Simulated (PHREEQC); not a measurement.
PHREEQC input (ion-association model, wateq4f.dat):

```
SOLUTION 1
  temp 25
  units mmol/kgw
  pH 7 charge
  N(5) 8.6
  Si 0.00067
  S(6) 10
  Cu(2) 10
END
```

Output (species under 1e-08 mol/kgw left out):

```
Initial solution 1.

-----------------------------Solution composition------------------------------

	Elements           Molality       Moles

	Cu(2)             1.000e-02   1.000e-02
	N(5)              8.600e-03   8.600e-03
	S(6)              1.000e-02   1.000e-02
	Si                6.700e-07   6.700e-07

----------------------------Description of solution----------------------------

                                       pH  =   2.238      Charge balance
                                       pe  =   4.000
                        Activity of water  =   0.999
                 Ionic strength (mol/kgw)  =   3.530e-02
                       Mass of water (kg)  =   1.000e+00
                 Total alkalinity (eq/kg)  =  -8.600e-03
                       Temperature (°C)  =  25.00
                  Electrical balance (eq)  =   8.327e-16
 Percent error, 100*(Cat-|An|)/(Cat+|An|)  =   0.00
                               Iterations  =   9
                                  Total H  = 1.110210e+02
                                  Total O  = 5.557202e+01

----------------------------Distribution of species----------------------------

                                               Log       Log       Log    mole V
   Species          Molality    Activity  Molality  Activity     Gamma  cm³/mol

   H+              6.664e-03   5.782e-03    -2.176    -2.238    -0.062      0.00
   H2O             5.551e+01   9.994e-01     1.744    -0.000     0.000     18.07
Cu(2)         1.000e-02
   Cu+2            7.644e-03   4.014e-03    -2.117    -2.396    -0.280     (0)
   CuSO4           2.356e-03   2.375e-03    -2.628    -2.624     0.004     (0)
N(5)          8.600e-03
   NO3-            8.600e-03   7.139e-03    -2.066    -2.146    -0.081     (0)
S(6)          1.000e-02
   SO4-2           5.708e-03   2.898e-03    -2.244    -2.538    -0.294     (0)
   CuSO4           2.356e-03   2.375e-03    -2.628    -2.624     0.004     (0)
   HSO4-           1.936e-03   1.629e-03    -2.713    -2.788    -0.075     (0)
Si            6.700e-07
   H4SiO4          6.700e-07   6.755e-07    -6.174    -6.170     0.004     (0)

------------------------------Saturation indices-------------------------------

  Phase               SI** log IAP   log K(298 K,   1 atm)

  Antlerite        -9.07     -0.78    8.29  Cu3(OH)4SO4
  Brochantite     -14.04      1.30   15.34  Cu4(OH)6SO4
  Chalcanthite     -2.30     -4.94   -2.64  CuSO4:5H2O
  Chalcedony       -2.62     -6.17   -3.55  SiO2
  Cristobalite     -2.58     -6.17   -3.59  SiO2
  Cu(OH)2          -6.56      2.08    8.64  Cu(OH)2
  Cu2(OH)3NO3      -9.47     -0.23    9.24  Cu2(OH)3NO3
  CuOCuSO4        -14.39     -2.86   11.53  CuO:CuSO4
  CuSO4            -7.94     -4.93    3.01  CuSO4
  Dioptase        -10.59     -4.09    6.50  CuSiO3:H2O
  H2(g)           -12.48    -15.63   -3.15  H2
  H2O(g)           -1.51     -0.00    1.51  H2O
  Langite         -15.49      1.30   16.79  Cu4(OH)6SO4:H2O
  O2(g)           -58.24    -61.13   -2.89  O2
  Quartz           -2.19     -6.17   -3.98  SiO2
  Silicagel        -3.15     -6.17   -3.02  SiO2
  SiO2(a)          -3.46     -6.17   -2.71  SiO2
  Tenorite         -5.54      2.08    7.62  CuO

**For a gas, SI = log10(fugacity). Fugacity = pressure * phi / 1 atm.
  For ideal gases, phi = 1.
```

No solid was allowed to form. Species that the database lacks are ignored. Rows of some solids may be left out of the saturation table. The pe isn't typed and stays at its default of 4, so the indices of metals, sulfur and redox gases mean little.
